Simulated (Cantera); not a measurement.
**Thermodynamics of silicon carbide growth, feed Si(CH₃)₄ + H₂**

A closed system holds: 1 mol Si(CH₃)₄, a varied amount of H₂, held at 13.3 mbar.

These are equilibrium values from Cantera (NASA tables, ideal gas, pure condensed phases), not measurements of a reactor. Candidate condensed phases: C, C₆H₆, C₇H₈, C₈H₁₈, Si, SiC; 87 gas species. Equilibrium is a limit: real reactors are often held back by kinetics, nucleation or transport.

Q: Map the stable condensed phases over T = 1400, 1500, 1600, 1700, 1800, 1900, 2000, 2100, 2200 °C and n(H₂) in mol = 6.8, 13, 24, 44, 82, 150, 290, 530.

A: 
```
T in °C \ n(H₂) in mol
         6.8  13  24  44  82 150 290 530
   2200    A   A   A   A   A   A   B   B
   2100    C   C   A   A   A   A   A   B
   2000    C   C   C   C   C   A   A   B
   1900    C   C   C   C   C   C   C   A
   1800    C   C   C   C   C   C   C   C
   1700    C   C   C   C   C   C   C   C
   1600    C   C   C   C   C   C   C   C
   1500    C   C   C   C   C   C   C   C
   1400    C   C   C   C   C   C   C   C
```
A: C; B: gas only; C: C + SiC.
